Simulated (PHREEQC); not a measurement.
Dissolve 0.062 mol Cu(BF4)2, 0.0002 mol HNO3 and 4.4e-05 mol KCl per kg of water at 40 °C. It is in equilibrium with CO2 at log p = -3.4 (atm). Otherwise closed; pH follows from the charge balance.

The numbers come from PHREEQC with the ion-association model, wateq4f.dat.

**Question.** Give the saturation index SI = log(IAP/K) of Tenorite (CuO), CuF2:2H2O (CuF2:2H2O), Cu(OH)2 (Cu(OH)2), before anything precipitates. Which could form?

**Answer.** Tenorite -3.54; CuF2:2H2O -2.36; Cu(OH)2 -4.56. All of them are undersaturated. (pH 2.62.)

At this temperature some constants are extrapolated from 25 °C, and those without enthalpy data are left unchanged. Real BF4- forms and hydrolyses slowly; the run takes it at equilibrium.

A positive SI says that a solid can form, not how fast.
